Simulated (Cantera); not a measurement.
Input (Python, Cantera):

```python
import numpy as np
import cantera as ct

gas = ct.Solution("gri30.yaml")
gas.TPX = 698, 101325, {'CH4': 1, 'O2': 1.54, 'N2': 5.78}
flame = ct.FreeFlame(gas, width=0.04)
flame.set_refine_criteria(ratio=3, slope=0.08, curve=0.16)
flame.transport_model = "mixture-averaged"
flame.solve(loglevel=0, auto=True)
z, T = flame.grid, flame.T
thick = (T[-1] - T[0]) / np.gradient(T, z).max()
show = ['CH4', 'O2', 'C2H4', 'H2O2', 'CH2O', 'NO']
print(f"laminar burning velocity  {flame.velocity[0] * 100:.3f} cm/s")
print(f"burnt temperature         {T[-1]:.1f} K")
print(f"thermal thickness         {thick * 1e3:.4f} mm")
print(f"grid points               {len(z)}")
z0 = z[flame.heat_release_rate.argmax()]
print(f"{'z/mm':>9s}{'T/K':>9s}{'u/(m/s)':>9s}" + "".join(f"{s:>11s}" for s in show))
rows = []
for k in (-3, -2, -1.5, -1, -0.5, -0.25, 0, 0.25, 0.5, 1, 2, 4, 8):
    zz = z0 + k * thick
    rows.append([k * thick, np.interp(zz, z, T), np.interp(zz, z, flame.velocity),
                 *(np.interp(zz, z, flame.X[gas.species_index(s)]) for s in show)])
    print(f"{rows[-1][0] * 1e3:9.3f}{rows[-1][1]:9.1f}{rows[-1][2]:9.3f}" + "".join(f"{x:11.3e}" for x in rows[-1][3:]))
```

Result:

```
laminar burning velocity  142.828 cm/s
burnt temperature         2331.7 K
thermal thickness         0.3365 mm
grid points               141
     z/mm      T/K  u/(m/s)        CH4         O2       C2H4       H2O2       CH2O         NO
   -1.009    698.3    1.432  1.198e-01  1.846e-01  6.564e-08  1.012e-08  2.594e-07  1.433e-09
   -0.673    701.3    1.444  1.190e-01  1.837e-01  1.069e-06  1.189e-07  4.003e-06  1.747e-08
   -0.505    714.0    1.478  1.173e-01  1.820e-01  7.357e-06  6.000e-07  2.532e-05  9.611e-08
   -0.336    796.1    1.666  1.096e-01  1.747e-01  7.832e-05  3.262e-06  2.055e-04  7.855e-07
   -0.168   1210.3    2.589  7.508e-02  1.366e-01  7.506e-04  8.990e-06  1.049e-03  6.186e-06
   -0.084   1600.4    3.476  4.042e-02  9.284e-02  1.428e-03  4.593e-06  1.254e-03  1.398e-05
    0.000   1949.3    4.284  1.098e-02  4.570e-02  8.256e-04  1.761e-06  6.923e-04  2.828e-05
    0.084   2117.6    4.667  1.393e-03  1.794e-02  8.951e-05  3.619e-07  1.897e-04  5.024e-05
    0.168   2165.8    4.765  1.180e-04  7.384e-03  2.822e-06  1.250e-07  2.675e-05  7.126e-05
    0.336   2190.4    4.801  8.410e-07  2.792e-03  1.159e-09  8.722e-08  2.693e-07  9.262e-05
    0.673   2214.0    4.839  5.786e-10  1.875e-03  2.489e-13  7.260e-08  1.173e-09  1.040e-04
    1.346   2243.9    4.894  6.450e-14  1.352e-03  1.837e-17  5.783e-08  9.536e-10  1.111e-04
    2.692   2277.3    4.957  4.048e-14  8.298e-04  1.381e-21  4.134e-08  9.835e-10  1.193e-04
```

Computed with Cantera and GRI-Mech 3.0 (53 species, 325 reactions). Burning velocities carry a grid error of a few per cent, more on coarse grids.
